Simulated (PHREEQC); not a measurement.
Part of a PHREEQC output (ion-association model, wateq4f.dat) (species under 1e-09 mol/kgw left out):

```
Initial solution 1.

-----------------------------Solution composition------------------------------

	Elements           Molality       Moles

	C(4)              4.083e-06   4.083e-06  Equilibrium with CO2(g)
	Fe(3)             6.000e-04   6.000e-04
	K                 3.700e-02   3.700e-02
	N(5)              4.618e-01   4.618e-01
	P                 3.700e-02   3.700e-02

----------------------------Description of solution----------------------------

                                       pH  =   0.501      Charge balance
                                       pe  =   4.000
                        Activity of water  =   0.984
                 Ionic strength (mol/kgw)  =   4.631e-01
                       Mass of water (kg)  =   1.000e+00
                 Total alkalinity (eq/kg)  =  -4.612e-01
                       Total CO2 (mol/kg)  =   4.083e-06
                       Temperature (°C)  =  90.00
                  Electrical balance (eq)  =   1.095e-12
 Percent error, 100*(Cat-|An|)/(Cat+|An|)  =   0.00
                               Iterations  =  24
                                  Total H  = 1.115464e+02
                                  Total O  = 5.703963e+01

----------------------------Distribution of species----------------------------

                                               Log       Log       Log    mole V
   Species          Molality    Activity  Molality  Activity     Gamma  cm³/mol

   H+              4.243e-01   3.151e-01    -0.372    -0.501    -0.129      0.00
   H2O             5.551e+01   9.837e-01     1.744    -0.007     0.000     18.66
C(4)          4.083e-06
   CO2             4.083e-06   4.543e-06    -5.389    -5.343     0.046     (0)
Fe(3)         6.000e-04
   FeH2PO4+2       5.840e-04   1.144e-04    -3.234    -3.941    -0.708     (0)
   Fe+3            1.362e-05   9.374e-07    -4.866    -6.028    -1.162     (0)
   FeOH+2          2.393e-06   4.372e-07    -5.621    -6.359    -0.738     (0)
   Fe(OH)2+        5.141e-09   3.421e-09    -8.289    -8.466    -0.177     (0)
K             3.700e-02
   K+              3.700e-02   2.266e-02    -1.432    -1.645    -0.213     (0)
N(5)          4.618e-01
   NO3-            4.618e-01   2.688e-01    -0.336    -0.571    -0.235     (0)
P             3.700e-02
   H3PO4           3.573e-02   3.976e-02    -1.447    -1.401     0.046     (0)
   H2PO4-          6.816e-04   4.535e-04    -3.166    -3.343    -0.177     (0)
   FeH2PO4+2       5.840e-04   1.144e-04    -3.234    -3.941    -0.708     (0)

------------------------------Saturation indices-------------------------------

  Phase               SI** log IAP   log K(363 K,   1 atm)

  CO2(g)           -3.40     -5.34   -1.94  CO2
  Fe(OH)3(a)       -9.44     -4.55    4.89  Fe(OH)3
  Goethite         -1.64     -4.54   -2.90  FeOOH
  H2(g)            -9.00    -12.38   -3.38  H2
  H2O(g)           -0.14     -0.01    0.13  H2O
  Hematite         -1.01     -9.07   -8.05  Fe2O3
  Maghemite       -15.45     -9.07    6.39  Fe2O3
  O2(g)           -47.29    -50.40   -3.11  O2
  Strengite        -0.68    -27.34  -26.67  FePO4:2H2O

**For a gas, SI = log10(fugacity). Fugacity = pressure * phi / 1 atm.
  For ideal gases, phi = 1.
```

What share of the Fe does its main species hold, and what mean charge does dissolved Fe carry?

FeH2PO4+2 holds 97 % of the Fe; over all its species the charge per Fe is 2.02.

No solid was allowed to form. H3PO4, which wateq4f.dat lacks, is added to it with the constant of phreeqc.dat. At this temperature some constants are extrapolated from 25 °C, and those without enthalpy data are left unchanged. Rows of some solids may be left out of the saturation table. The pe isn't typed and stays at its default of 4, so the indices of metals, sulfur and redox gases mean little. Solids whose constants lack an enthalpy keep their 25 °C log K in the table.
